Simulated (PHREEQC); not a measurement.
PHREEQC input (ion-association model, phreeqc.dat):

```
SOLUTION 1
  temp 20
  units mol/kgw
  pH 7 charge
  S(6) 0.28065
  Cu(2) 0.28
  Cl 0.051
  Fe(3) 0.017
END
```

Output (species under 1e-10 mol/kgw left out):

```
Initial solution 1.

-----------------------------Solution composition------------------------------

	Elements           Molality       Moles

	Cl                5.100e-02   5.100e-02
	Cu(2)             2.800e-01   2.800e-01
	Fe(3)             1.700e-02   1.700e-02
	S(6)              2.807e-01   2.807e-01

----------------------------Description of solution----------------------------

                                       pH  =   3.144      Charge balance
                                       pe  =   4.000
    Specific Conductance (µS/cm,  20°C)  = 17578
                        Density (g/cm³)  =   1.04444
                               Volume (L)  =   1.00297
                        Activity of water  =   0.992
                 Ionic strength (mol/kgw)  =   5.545e-01
                       Mass of water (kg)  =   1.000e+00
                 Total alkalinity (eq/kg)  =  -3.530e-02
                       Temperature (°C)  =  20.00
                  Electrical balance (eq)  =   1.788e-12
 Percent error, 100*(Cat-|An|)/(Cat+|An|)  =   0.00
                               Iterations  =  11
                                  Total H  = 1.110172e+02
                                  Total O  = 5.663053e+01

----------------------------Distribution of species----------------------------

                                               Log       Log       Log    mole V
   Species          Molality    Activity  Molality  Activity     Gamma  cm³/mol

   H+              9.420e-04   7.181e-04    -3.026    -3.144    -0.118      0.00
   H2O             5.551e+01   9.921e-01     1.744    -0.003     0.000     18.05
Cl            5.100e-02
   Cl-             4.747e-02   3.063e-02    -1.324    -1.514    -0.190     18.54
   CuCl+           3.353e-03   2.162e-03    -2.475    -2.665    -0.191      3.03
   FeCl+2          1.108e-04   2.322e-05    -3.956    -4.634    -0.679     (0)
   CuCl2           2.962e-05   3.365e-05    -4.528    -4.473     0.055     24.79
   FeCl2+          5.516e-06   3.732e-06    -5.258    -5.428    -0.170     (0)
   FeCl3           1.006e-08   1.143e-08    -7.997    -7.942     0.055     (0)
   CuCl3-          5.183e-09   3.342e-09    -8.285    -8.476    -0.191     (0)
Cu(2)         2.800e-01
   CuSO4           1.392e-01   1.581e-01    -0.857    -0.801     0.055     12.42
   Cu+2            1.375e-01   3.364e-02    -0.862    -1.473    -0.611    -25.41
   CuCl+           3.353e-03   2.162e-03    -2.475    -2.665    -0.191      3.03
   CuCl2           2.962e-05   3.365e-05    -4.528    -4.473     0.055     24.79
   CuOH+           7.207e-07   4.647e-07    -6.142    -6.333    -0.191     (0)
   Cu2(OH)2+2      1.919e-07   5.703e-08    -6.717    -7.244    -0.527     (0)
   CuCl3-          5.183e-09   3.342e-09    -8.285    -8.476    -0.191     (0)
   Cu(OH)2         1.180e-09   1.341e-09    -8.928    -8.873     0.055     (0)
Fe(3)         1.700e-02
   FeSO4+          1.018e-02   6.891e-03    -1.992    -2.162    -0.170     (0)
   Fe(SO4)2-       4.772e-03   3.524e-03    -2.321    -2.453    -0.132     (0)
   FeOH+2          9.303e-04   1.950e-04    -3.031    -3.710    -0.679     (0)
   Fe+3            3.391e-04   2.950e-05    -3.470    -4.530    -1.060     (0)
   Fe2(OH)2+4      1.619e-04   1.263e-06    -3.791    -5.899    -2.108     (0)
   FeCl+2          1.108e-04   2.322e-05    -3.956    -4.634    -0.679     (0)
   Fe(OH)2+        1.069e-04   7.356e-05    -3.971    -4.133    -0.162     (0)
   Fe3(OH)4+5      6.098e-05   3.104e-08    -4.215    -7.508    -3.293     (0)
   FeHSO4+2        4.484e-05   1.333e-05    -4.348    -4.875    -0.527     (0)
   FeCl2+          5.516e-06   3.732e-06    -5.258    -5.428    -0.170     (0)
   FeCl3           1.006e-08   1.143e-08    -7.997    -7.942     0.055     (0)
   Fe(OH)3         9.231e-09   1.049e-08    -8.035    -7.979     0.055     (0)
S(6)          2.807e-01
   CuSO4           1.392e-01   1.581e-01    -0.857    -0.801     0.055     12.42
   SO4-2           1.197e-01   2.384e-02    -0.922    -1.623    -0.701     16.37
   FeSO4+          1.018e-02   6.891e-03    -1.992    -2.162    -0.170     (0)
   Fe(SO4)2-       4.772e-03   3.524e-03    -2.321    -2.453    -0.132     (0)
   HSO4-           2.026e-03   1.496e-03    -2.693    -2.825    -0.132     40.51
   FeHSO4+2        4.484e-05   1.333e-05    -4.348    -4.875    -0.527     (0)

------------------------------Saturation indices-------------------------------

  Phase               SI** log IAP   log K(293 K,   1 atm)

  Fe(OH)3(a)       -0.00      4.89    4.89  Fe(OH)3
  Goethite          5.71      4.89   -0.82  FeOOH
  H2(g)           -14.33    -17.42   -3.09  H2
  H2O(g)           -1.64     -0.00    1.63  H2O
  Hematite         13.41      9.79   -3.62  Fe2O3
  O2(g)           -56.34    -59.20   -2.85  O2

**For a gas, SI = log10(fugacity). Fugacity = pressure * phi / 1 atm.
  For ideal gases, phi = 1.
```

No solid was allowed to form. Examples of supersaturated solids here: Hematite (slow to form), Goethite (slow to form). Others may be too. Species that the database lacks are ignored. Rows of some solids may be left out of the saturation table. The pe isn't typed and stays at its default of 4, so the indices of metals, sulfur and redox gases mean little. The printed conductance leaves out ions that have no diffusion coefficient in the database.
